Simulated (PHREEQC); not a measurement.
Synthetic water in mg/kgw, 80 °C, pH 3.99, pe 8.2:

| constituent | mg/kgw |
|---|---|
| Na | 48.1 |
| K | 24.2 |
| Ca | 11.2 |
| Mg | 30.2 |
| Cl | 53.8 |
| S(6) as SO4 | 210 |
| Pb | 22.5 |
| Ba | 0.142 |

Cl is adjusted to close the charge balance.
Valence states are taken as typed.

Computed with PHREEQC (ion-association model, phreeqc.dat).

Each row changes one thing in this solution. No solid was allowed to form.

```csv
case,ionic strength (mol/kgw),SO4-2 (mol/kgw),Mg+2 (mol/kgw),MgSO4 (mol/kgw),Ca+2 (mol/kgw),Pb+2 (mol/kgw),SI of Barite (BaSO4),SI of Anglesite (PbSO4)
as made,0.00772,0.00160,0.000798,0.000444,0.000237,7.02e-5,+0.24,+0.24
temperature from 80 to 45 °C at the same typed pH,0.00835,0.00177,0.000946,0.000296,0.000239,7.08e-5,+0.45,+0.45
all concentrations times 4 at the same typed pH,0.0263,0.00531,0.00237,0.00261,0.000827,0.000198,+1.03,+0.97
```

Complexes and solids missing from the database can't appear. Some of these states are supersaturated (in Anglesite, Barite, for instance). Constants without temperature data keep their 25 °C values here.
